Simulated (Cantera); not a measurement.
What does this Cantera script print?

```python
import numpy as np
import cantera as ct

gas_names = [...]  # 93 gases of nasa_gas.yaml made of C, H, N, Ti
cond_names = """
    C(gr) C6H6(L) C7H8(L) C8H18(L),n-octa Ti(a) Ti(b) Ti(L) TiC(s) TiC(L) TiN(s) TiN(L)
""".split()


# ... load() reads the species with a 1 bar reference pressure and builds the phases ...
atoms = {
    'Ti(NMe2)4': {'Ti': 1, 'C': 8, 'H': 24, 'N': 4},
    'H2': {'H': 2},
}
top_T = {'C(gr)': 4500}  # K; cautious upper limits of use, not melting points


# ... equilibrate(T, P, feed) seeds the gas with the atoms and calls Mixture.equilibrate('TP', solver="vcs", rtol=1e-11, max_steps=5000) ...
results = []
feed = {'Ti(NMe2)4': 1, 'H2': 150}  # mol
P = 11  # Pa
for T in [1100, 1200, 1300, 1400, 1500, 1600, 1700, 1800, 1900, 2000, 2100]:
    mix = equilibrate(T, P, feed)
    results.append((T, P, feed, dict(zip(mix.species_names, mix.species_moles))))

top = {s: max(r[3][s] / sum(r[3][g] for g in gas_names) for r in results) for s in gas_names}
cols = sorted((s for s in top if top[s] > 0.001), key=lambda s: -top[s])[:9]
seen = [c for c in cond_names if any(r[3].get(c, 0) > 1e-12 for r in results)]
print("log10 of partial pressures in bar; condensed amounts in mol")
print(f"{'T/K':>10s}" + "".join(f"{s[:9]:>10s}" for s in cols + seen))
for T, P, feed, n in results:
    ng = sum(n[g] for g in gas_names)
    print(f"{T:10.4g}" + "".join(f"{np.log10(max(n[s] / ng * P / 1e5, 1e-99)):10.3f}" for s in cols)
          + "".join(f"{n.get(c, 0):10.4g}" for c in seen))
```

It prints:

```
log10 of partial pressures in bar; condensed amounts in mol
       T/K        H2         H        N2       HCN C2H2,acet     C(gr)    TiC(s)    TiN(s)
      1100    -3.964    -9.569    -5.881    -9.576   -11.839     7.078    0.9205   0.07949
      1200    -3.964    -8.687    -5.873    -9.046   -10.952     6.998         1         0
      1300    -3.964    -7.938    -5.873    -8.602   -10.203     6.996         1         0
      1400    -3.964    -7.295    -5.874    -8.223    -9.563      6.99         1         0
      1500    -3.965    -6.737    -5.875    -7.896    -9.009     6.978         1         0
      1600    -3.966    -6.248    -5.878    -7.611    -8.527     6.954         1         0
      1700    -3.970    -5.817    -5.883    -7.363    -8.104     6.909         1         0
      1800    -3.979    -5.436    -5.892    -7.147    -7.735     6.832         1         0
      1900    -3.997    -5.099    -5.908    -6.964    -7.415     6.705    0.9998         0
      2000    -4.032    -4.805    -5.934    -6.814    -7.146      6.51    0.9988         0
      2100    -4.094    -4.553    -5.973    -6.702    -6.934     6.239    0.9918         0
```

These are equilibrium values from Cantera (NASA tables, ideal gas, pure condensed phases), not measurements of a reactor. The feed counts by its element totals alone. Mutual solubility and eutectic melting of coexisting phases are not modelled. TiN, TiC: taken at fixed stoichiometry. Condensed phases not in the tables: solid solutions among these carbides, nitrides and lower oxides.
